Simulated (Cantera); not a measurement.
Dilute partial oxidation

An isothermal, constant-pressure homogeneous reactor starts with 1.79 % C2H4, 4.23 % O2, 94.0 % N2, equivalence ratio 1.3, at 925 K and 3.50 bar.

Detailed kinetics in Cantera: GRI-Mech 3.0 (53 species, 325 reactions). GRI-Mech 3.0 was tuned for natural gas; its chemistry of ethylene as a main component is partial and can be far from experiment. Below about 1000 K GRI-Mech 3.0 lacks low-temperature oxidation paths. The temperature is held fixed by assumption; the heat of reaction is taken as removed at once.

```csv
t (s),x C2H4,x O2,x NO2,x CO,x HCN,x CH2O
2.00e-6,0.0179,0.0423,<1e-12,<1e-12,<1e-12,<1e-12
8.98e-6,0.0179,0.0423,<1e-12,<1e-12,<1e-12,<1e-12
4.03e-5,0.0179,0.0423,<1e-12,<1e-12,<1e-12,<1e-12
0.000181,0.0179,0.0423,<1e-12,<1e-12,<1e-12,<1e-12
0.000814,0.0179,0.0423,<1e-12,<1e-12,<1e-12,<1e-12
0.00366,0.0179,0.0423,<1e-12,<1e-12,<1e-12,<1e-12
0.0164,0.0179,0.0423,<1e-12,<1e-12,<1e-12,<1e-12
0.0737,0.0179,0.0423,<1e-12,<1e-12,<1e-12,<1e-12
0.331,0.0179,0.0423,<1e-12,<1e-12,<1e-12,<1e-12
1.49,0.0179,0.0423,<1e-12,1.05e-11,<1e-12,4.53e-12
6.68,0.000216,0.000430,2.08e-12,0.0200,<1e-12,8.73e-6
30.0,0.000119,4.64e-6,<1e-12,0.0194,1.02e-12,1.15e-7
```
x: mole fraction; the columns are a selection and need not sum to one.

Equilibrium at this temperature and pressure: C2H4 <1e-12, O2 <1e-12, NO2 <1e-12, CO 0.00850, HCN 7.75e-9, CH2O 2.37e-10 (gas phase only).
